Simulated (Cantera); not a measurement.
# Reactions in the system F-Mg-N

Cantera with NASA thermochemical tables; ideal gases at 1 bar, condensed phases pure. Values are per mole of reaction as written; species without (g) are pure solids or liquids, kept so even where they would boil at 1 bar.

3 MgF2 + 2 N(g) → 3 Mg(g) + 2 NF3(g)

```csv
T (K),ΔH° (kJ),ΔS° (J/K),ΔG° (kJ),log10 K
300,2605.2,488.9,2458.6,-428.07
725,2579.7,436.0,2263.6,-163.08
750,2578.2,433.9,2252.7,-156.89
775,2576.7,432.0,2241.9,-151.10
800,2575.2,430.1,2231.1,-145.68
825,2573.7,428.2,2220.4,-140.58
850,2572.2,426.4,2209.7,-135.79
875,2570.7,424.7,2199.1,-131.28
900,2569.2,423.0,2188.5,-127.01
925,2567.7,421.3,2177.9,-122.98
950,2566.2,419.7,2167.4,-119.17
```
